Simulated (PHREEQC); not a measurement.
3.7 g of hydrous ferric oxide (600 m²/g; 0.2 weak and 0.005 strong sites per Fe, Dzombak-Morel constants, diffuse double layer) in 1 kg of water with 0.01 mol/kgw of an inert sodium salt and 0.00024 mol/kgw SrCl2 and 8.7e-05 mol/kgw CdCl2, at 25 °C; the pH is set by adding NaOH or the inert anion's acid. Oxygen alone is held at its pressure in air (log pO2 = -0.68). No CO2 enters from the air. Nothing may precipitate in this run.

Base run: PHREEQC, ion-association model, wateq4f.dat. Each further column changes one thing. The table gives Sr sorbed (%).

```
pH   base  no electrostatic term (-no_edl)  background salt from 0.01 to 0.001 mol/kgw  oxide from 3.7 to 18 g/kgw  0.027 mol/kgw CuSO4 added
---  ----  -------------------------------  ------------------------------------------  --------------------------  -------------------------
4     0.0                                ?                                         0.0                         0.0                        0.0
5     0.0                              5.6                                         0.0                         0.0                        0.0
5.5   0.0                                ?                                         0.0                           ?                        0.0
6.5   0.8                                ?                                         0.6                         5.6                        0.0
7.5  20.5                             47.6                                        21.6                        73.0                        0.0
8.5  72.8                                ?                                        76.2                        99.4                        0.0
9    94.0                             62.9                                        95.5                        99.9                        0.0
10   99.9                             61.4                                        99.9                           ?                        1.0
```

**Question.** Complete the blanks.

**Answer.** 
- 4, no electrostatic term (-no_edl): 0.7
- 5.5, no electrostatic term (-no_edl): 12.0
- 5.5, oxide from 3.7 to 18 g/kgw: 0.2
- 6.5, no electrostatic term (-no_edl): 31.9
- 8.5, no electrostatic term (-no_edl): 58.5
- 10, oxide from 3.7 to 18 g/kgw: 100.0

 In at least one series the solution becomes supersaturated in solids that the run did not let form, among them Celestite, Cu(OH)2, Brochantite, Antlerite, Atacamite. The database's constant for dissolved Cu(OH)2 is higher than later reviews accept.
